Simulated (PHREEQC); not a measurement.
NaOH is added in steps, without added water, to 1 kg of water holding 170 mmol/kgw MgCl2, 0.087 mmol/kgw Na2SO4 and 0.0027 mmol/kgw H4SiO4, at 25 °C. Oxygen is held at 0.21 atm. The system is closed to CO2. The run lets Brucite, Chalcedony, Halite, Mirabilite, Epsomite precipitate or redissolve, and no other solid.

Base run: PHREEQC, ion-association model, wateq4f.dat. Each further column changes one thing. The table gives pH.

```json
[
 {"NaOH added (mol)": "0", "base": "6.35", "diluted 10-fold with water": "6.69", "MgCl2 from 0.17 to 0.187 mol/kgw": "6.33", "H4SiO4 left out": "6.35", "no solid may form": "6.35"},
 {"NaOH added (mol)": "0.037", "base": "9.10", "diluted 10-fold with water": "11.40", "MgCl2 from 0.17 to 0.187 mol/kgw": "9.08", "H4SiO4 left out": "9.10", "no solid may form": "11.24"},
 {"NaOH added (mol)": "0.074", "base": "9.13", "diluted 10-fold with water": "12.50", "MgCl2 from 0.17 to 0.187 mol/kgw": "9.10", "H4SiO4 left out": "9.13", "no solid may form": "11.65"},
 {"NaOH added (mol)": "0.1295", "base": "9.18", "diluted 10-fold with water": "12.85", "MgCl2 from 0.17 to 0.187 mol/kgw": "9.15", "H4SiO4 left out": "9.18", "no solid may form": "12.10"},
 {"NaOH added (mol)": "0.1665", "base": "9.22", "diluted 10-fold with water": "12.98", "MgCl2 from 0.17 to 0.187 mol/kgw": "9.18", "H4SiO4 left out": "9.22", "no solid may form": "12.36"},
 {"NaOH added (mol)": "0.2035", "base": "9.27", "diluted 10-fold with water": "13.08", "MgCl2 from 0.17 to 0.187 mol/kgw": "9.22", "H4SiO4 left out": "9.27", "no solid may form": "12.59"},
 {"NaOH added (mol)": "0.2405", "base": "9.34", "diluted 10-fold with water": "13.16", "MgCl2 from 0.17 to 0.187 mol/kgw": "9.28", "H4SiO4 left out": "9.34", "no solid may form": "12.76"},
 {"NaOH added (mol)": "0.296", "base": "9.51", "diluted 10-fold with water": "13.25", "MgCl2 from 0.17 to 0.187 mol/kgw": "9.39", "H4SiO4 left out": "9.51", "no solid may form": "12.95"},
 {"NaOH added (mol)": "0.333", "base": "9.91", "diluted 10-fold with water": "13.30", "MgCl2 from 0.17 to 0.187 mol/kgw": "9.53", "H4SiO4 left out": "9.91", "no solid may form": "13.04"},
 {"NaOH added (mol)": "0.37", "base": "12.30", "diluted 10-fold with water": "13.35", "MgCl2 from 0.17 to 0.187 mol/kgw": "10.03", "H4SiO4 left out": "12.30", "no solid may form": "13.12"}
]
```

 In at least one series the solution becomes supersaturated in solids that the run did not let form, among them Brucite. Solids allowed in the column 'H4SiO4 left out': Brucite, Halite, Mirabilite, Epsomite.
